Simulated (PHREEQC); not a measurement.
Part of a PHREEQC output (Pitzer model, pitzer.dat) (species under 1e-09 mol/kgw left out):

```
Initial solution 1.

-----------------------------Solution composition------------------------------

	Elements           Molality       Moles

	Cl                1.550e-02   1.550e-02
	Li                4.500e-03   4.500e-03
	Mn                3.100e-02   3.100e-02
	S(6)              3.100e-02   3.100e-02

----------------------------Description of solution----------------------------

                                       pH  =   2.295      Charge balance
                                       pe  =   4.000
    Specific Conductance (µS/cm,  25°C)  = 8194
                        Density (g/cm³)  =   1.00237
                               Volume (L)  =   1.00289
                        Activity of water  =   0.999
                 Ionic strength (mol/kgw)  =   1.308e-01
                       Mass of water (kg)  =   1.000e+00
                 Total alkalinity (eq/kg)  =  -1.100e-02
                       Temperature (°C)  =  25.00
                           Pressure (atm)  = 10.00
                  Electrical balance (eq)  =   2.649e-12
 Percent error, 100*(Cat-|An|)/(Cat+|An|)  =   0.00
                               Iterations  =  14
                         Gamma iterations  =   3
                      Osmotic coefficient  =   0.74762
                         Density of water  =   0.99745
                                  Total H  = 1.110234e+02
                                  Total O  = 5.563022e+01

----------------------------Distribution of species----------------------------

                                                    MacInnes  MacInnes
                                MacInnes       Log       Log       Log    mole V
   Species          Molality    Activity  Molality  Activity     Gamma  cm³/mol

   H+              6.669e-03   5.073e-03    -2.176    -2.295    -0.119      0.00
   H2O             5.551e+01   9.988e-01     1.744    -0.001     0.000     18.06
Cl            1.550e-02
   Cl-             1.550e-02   1.160e-02    -1.810    -1.936    -0.126     18.39
Li            4.500e-03
   Li+             4.500e-03   3.572e-03    -2.347    -2.447    -0.100     -1.08
Mn            3.100e-02
   Mn+2            3.100e-02   9.152e-03    -1.509    -2.038    -0.530    -17.85
S(6)          3.100e-02
   SO4-2           2.667e-02   6.231e-03    -1.574    -2.205    -0.631     16.18
   HSO4-           4.331e-03   2.984e-03    -2.363    -2.525    -0.162     40.56

------------------------------Saturation indices-------------------------------

  Phase               SI** log IAP   log K(298 K,  10 atm)

  H2O(g)           -1.50     -0.00    1.50  H2O

**For a gas, SI = log10(fugacity). Fugacity = pressure * phi / 1 atm.
  For ideal gases, phi = 1.
```

What share of the S does its main species hold, and what mean charge does dissolved S carry?

SO4-2 holds 86 % of the S; over all its species the charge per S is -1.86.

This is a speciation only: nothing precipitates in the calculation. Rows of some solids may be left out of the saturation table. The pe isn't typed and stays at its default of 4, so the indices of metals, sulfur and redox gases mean little.
